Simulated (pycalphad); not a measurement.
Phase fractions of Al-1.08Si-1.637Zr (wt.%)

Computed with pycalphad from the COST 507 light-alloy database (1999), at 1 atm. The data set is of 1999 and partly superseded. The system is extrapolated from its subsystems; higher-order compounds may be missing. Amounts are mole fractions of atoms.

```tsv
T (K)	liquid	AL3ZR	fcc	SIZR	SI2ZR	diamond (Si)
1250	1.000	-	-	-	-	-
1175	0.995	0.005	-	-	-	-
1100	0.988	0.012	-	-	-	-
1025	0.984	0.016	-	-	-	-
950	0.982	0.018	-	-	-	-
875	-	-	0.990	0.010	-	-
800	-	-	0.988	0.005	0.006	-
725	-	-	0.986	0.002	0.012	-
650	-	-	0.985	-	0.015	-
575	-	-	0.985	-	0.015	trace
500	-	-	0.985	-	0.015	0.001
```

Database names, with the compositions (at.%) that they take in these runs: AL3ZR: Al 75 Zr 25; SIZR: Si 50 Zr 50; SI2ZR: Si 67 Zr 33.
